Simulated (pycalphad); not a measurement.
All values are pycalphad results on the COST 507 light-alloy database (1999) (1 atm), not direct measurements. These are 1990s assessments: newer ones move some temperatures and phases. Kinetics are ignored, which matters at the lower temperatures.

Task: Which phases does Al-49 at.% W hold at 2200 K, with what compositions and amounts?

Result: liquid with 27.5 at.% W and bcc with 92.5 at.% W. The lever rule gives (49 − 27.5)/(92.5 − 27.5) = 0.33 of bcc and 0.67 of liquid.

Task: Which phases does Al-59 at.% W hold at 1988 K, with what compositions and amounts?

Result: liquid with 24.9 at.% W and bcc with 90.8 at.% W. The lever rule gives (59 − 24.9)/(90.8 − 24.9) = 0.52 of bcc and 0.48 of liquid.

Task: Which phases does Al-24 at.% W hold at 1775 K, with what compositions and amounts?

Result: liquid with 20.4 at.% W and AL2W with 33.3 at.% W. The lever rule gives (24 − 20.4)/(33.3 − 20.4) = 0.28 of AL2W and 0.72 of liquid.

Task: Which phases does Al-11 at.% W hold at 500 K, with what compositions and amounts?

Result: AL12W with 7.7 at.% W and AL5W with 16.7 at.% W. The lever rule gives (11 − 7.7)/(16.7 − 7.7) = 0.37 of AL5W and 0.63 of AL12W.

Database names, with the compositions (at.%) that they take in these runs: AL2W: Al 67 W 33; AL5W: Al 83 W 17; AL12W: Al 92 W 8.
